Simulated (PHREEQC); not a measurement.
2.1 mol of Pyrite (FeS2) reacts with 1 kg of water holding 3.3 mmol/kgw Na2SO4 at 25 °C by the database's rate law, with log area 1.3 (m² per mol), exponents 0.67, 0.5 (O2) and -0.11 (H+). O2 is buffered at 0.21 atm. The system is closed to CO2. Only these solids could form: Fe(OH)3(a).

The numbers come from PHREEQC with the ion-association model, phreeqc.dat.

```tsv
time (s)	pH	dissolved Fe (mol/kgw)	dissolved S (mol/kgw)	Fe(OH)3(a) (mol)
200	5.04	1.75e-6	0.00331	1.71e-6
502	4.69	4.15e-6	0.00332	3.82e-6
1260	4.34	1.03e-5	0.00334	8.05e-6
3170	4.01	2.73e-5	0.00338	1.49e-5
7960	3.72	7.82e-5	0.00350	1.95e-5
12600	3.60	0.000133	0.00360	1.58e-5
31700	3.36	0.000350	0.00400	0
79600	3.09	0.000822	0.00494	0
200000	2.81	0.00193	0.00715	0
```

Fe(OH)3(a) from the start (pH 5.04), last present at time = 20000 s.
